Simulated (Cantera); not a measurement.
# Reactions in the system C-Cu-H-O

Cantera with NASA thermochemical tables; ideal gases at 1 bar, condensed phases pure. Values are per mole of reaction as written; species without (g) are pure solids or liquids, kept so even where they would boil at 1 bar.

C₂H₂(g) + 8 Cu(OH)₂ → 10 OH(g) + 2 CH₃OH(g) + 4 Cu₂O

```json
[
 {"T (K)": "300", "ΔH° (kJ)": "2683.2", "ΔS° (J/K)": "1617.5", "ΔG° (kJ)": "2198.0", "log10 K": "-382.70"},
 {"T (K)": "473", "ΔH° (kJ)": "2652.8", "ΔS° (J/K)": "1537.8", "ΔG° (kJ)": "1925.5", "log10 K": "-212.63"},
 {"T (K)": "573", "ΔH° (kJ)": "2633.8", "ΔS° (J/K)": "1501.4", "ΔG° (kJ)": "1773.6", "log10 K": "-161.67"},
 {"T (K)": "673", "ΔH° (kJ)": "2613.7", "ΔS° (J/K)": "1469.0", "ΔG° (kJ)": "1625.1", "log10 K": "-126.13"},
 {"T (K)": "773", "ΔH° (kJ)": "2592.5", "ΔS° (J/K)": "1439.6", "ΔG° (kJ)": "1479.7", "log10 K": "-99.98"},
 {"T (K)": "873", "ΔH° (kJ)": "2570.6", "ΔS° (J/K)": "1413.0", "ΔG° (kJ)": "1337.0", "log10 K": "-80.00"},
 {"T (K)": "973", "ΔH° (kJ)": "2548.6", "ΔS° (J/K)": "1389.2", "ΔG° (kJ)": "1197.0", "log10 K": "-64.26"},
 {"T (K)": "1073", "ΔH° (kJ)": "2527.4", "ΔS° (J/K)": "1368.4", "ΔG° (kJ)": "1059.1", "log10 K": "-51.56"},
 {"T (K)": "1173", "ΔH° (kJ)": "2507.4", "ΔS° (J/K)": "1350.6", "ΔG° (kJ)": "923.2", "log10 K": "-41.11"},
 {"T (K)": "1273", "ΔH° (kJ)": "2488.9", "ΔS° (J/K)": "1335.5", "ΔG° (kJ)": "788.9", "log10 K": "-32.37"},
 {"T (K)": "1373", "ΔH° (kJ)": "2472.3", "ΔS° (J/K)": "1322.9", "ΔG° (kJ)": "656.0", "log10 K": "-24.96"},
 {"T (K)": "1473", "ΔH° (kJ)": "2457.8", "ΔS° (J/K)": "1312.7", "ΔG° (kJ)": "524.3", "log10 K": "-18.59"}
]
```
